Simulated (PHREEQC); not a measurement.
PHREEQC input (ion-association model, wateq4f.dat):

```
SOLUTION_MASTER_SPECIES
  Tma  Tma+  0  Tma  74.145  # tetramethylammonium, taken as a free cation
SOLUTION_SPECIES
  Tma+ = Tma+
    -log_k 0
    -gamma 4.0 0
  PO4-3 + 3H+ = H3PO4  # constants of phreeqc.dat
    -log_k 21.721
    -delta_h -10.1 kJ
SOLUTION 1
  temp 25
  units mmol/kgw
  pH 7 charge
  F 7.6
  Tma 1.05
  Si 0.95
  P 6.5
END
```

Output (species under 1e-08 mol/kgw left out):

```
Initial solution 1.

-----------------------------Solution composition------------------------------

	Elements           Molality       Moles

	F                 7.600e-03   7.600e-03
	P                 6.500e-03   6.500e-03
	Si                9.500e-04   9.500e-04
	Tma               1.050e-03   1.050e-03

----------------------------Description of solution----------------------------

                                       pH  =   2.344      Charge balance
                                       pe  =   4.000
                        Activity of water  =   1.000
                 Ionic strength (mol/kgw)  =   6.684e-03
                       Mass of water (kg)  =   1.000e+00
                 Total alkalinity (eq/kg)  =  -1.305e-02
                       Temperature (°C)  =  25.00
                  Electrical balance (eq)  =   8.904e-13
 Percent error, 100*(Cat-|An|)/(Cat+|An|)  =   0.00
                               Iterations  =  10
                                  Total H  = 1.110364e+02
                                  Total O  = 5.553306e+01

----------------------------Distribution of species----------------------------

                                               Log       Log       Log    mole V
   Species          Molality    Activity  Molality  Activity     Gamma  cm³/mol

   H+              4.895e-03   4.531e-03    -2.310    -2.344    -0.034      0.00
   H2O             5.551e+01   9.997e-01     1.744    -0.000     0.000     18.07
F             7.600e-03
   HF              2.690e-03   2.694e-03    -2.570    -2.570     0.001     (0)
   SiF6-2          7.383e-04   5.263e-04    -3.132    -3.279    -0.147     (0)
   F-              4.329e-04   3.965e-04    -3.364    -3.402    -0.038     (0)
   H2F2            1.889e-05   1.892e-05    -4.724    -4.723     0.001     (0)
   HF2-            4.476e-06   4.100e-06    -5.349    -5.387    -0.038     (0)
P             6.500e-03
   H2PO4-          4.031e-03   3.707e-03    -2.395    -2.431    -0.036     (0)
   H3PO4           2.469e-03   2.473e-03    -2.607    -2.607     0.001     (0)
   HPO4-2          7.126e-08   5.079e-08    -7.147    -7.294    -0.147     (0)
Si            9.500e-04
   SiF6-2          7.383e-04   5.263e-04    -3.132    -3.279    -0.147     (0)
   H4SiO4          2.117e-04   2.120e-04    -3.674    -3.674     0.001     (0)
Tma           1.050e-03
   Tma+            1.050e-03   9.628e-04    -2.979    -3.016    -0.038     (0)

------------------------------Saturation indices-------------------------------

  Phase               SI** log IAP   log K(298 K,   1 atm)

  Chalcedony       -0.12     -3.67   -3.55  SiO2
  Cristobalite     -0.09     -3.67   -3.59  SiO2
  H2(g)           -12.69    -15.84   -3.15  H2
  H2O(g)           -1.51     -0.00    1.51  H2O
  O2(g)           -57.81    -60.70   -2.89  O2
  Quartz            0.31     -3.67   -3.98  SiO2
  Silicagel        -0.66     -3.67   -3.02  SiO2
  SiO2(a)          -0.96     -3.67   -2.71  SiO2

**For a gas, SI = log10(fugacity). Fugacity = pressure * phi / 1 atm.
  For ideal gases, phi = 1.
```

This is a speciation only: nothing precipitates in the calculation. The solution is supersaturated, for example in Quartz (slow to form), so a real one may precipitate; this is no full list. (CH3)4N+ isn't in the database: it is added as a free cation with an ion size of 4 Å. H3PO4, which wateq4f.dat lacks, is added to it with the constant of phreeqc.dat. SiF6-2 is the database's only silicon fluoride. Rows of some solids may be left out of the saturation table. The pe isn't typed and stays at its default of 4, so the indices of metals, sulfur and redox gases mean little.
